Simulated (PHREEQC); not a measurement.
Synthetic water in mmol/kgw, 25 °C, pH 6.3:

```tsv
constituent	mmol/kgw
Na	102
K	2.61
Ca	3.77
Mg	19.4
Cl	135
S(6)	9.79
Alkalinity (meq/kgw)	1.6e-11
Ba	0.02
Li	0.0382
Br	4.64
```

Valence states are taken as typed.

All values are PHREEQC results (Pitzer model, pitzer.dat), not measurements.

Problem. The ionic strength comes out as 0.188 mol/kgw. What activity coefficients do SO4-2, Na+, Mg+2, K+, Li+ get?

Solution. SO4-2 0.20, Na+ 0.76, Mg+2 0.31, K+ 0.74, Li+ 0.78. Single-ion values are on the MacInnes scale.

Precipitation was switched off in this run. The solution is supersaturated, for example in Barite, so a real one may precipitate; this is no full list.
